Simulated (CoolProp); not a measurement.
CF3OCH3 (HFE-143m) at 298.15 K and 1.15 MPa is throttled through a valve to 0.531 MPa with no heat exchange. Each further row changes one setting.

Values from CoolProp's reference Helmholtz-energy equation of state, Akasaka 2012.

```json
[
 {"case": "as stated", "temperature change (K)": "___", "final phase": "two-phase, vapour fraction 0.022", "final density (kg/m³)": "___"},
 {"case": "outlet pressure 0.159 MPa", "temperature change (K)": "___", "final phase": "___", "final density (kg/m³)": "29.9"},
 {"case": "outlet pressure 0.69 MPa", "temperature change (K)": "___", "final phase": "liquid", "final density (kg/m³)": "1090"}
]
```

### Question
Fill in the missing entries.

### Answer

- as stated, temperature change (K): -2.7
- as stated, final density (kg/m³): 571
- outlet pressure 0.159 MPa, temperature change (K): -37.8
- outlet pressure 0.159 MPa, final phase: two-phase, vapour fraction 0.259
- outlet pressure 0.69 MPa, temperature change (K): +0.0
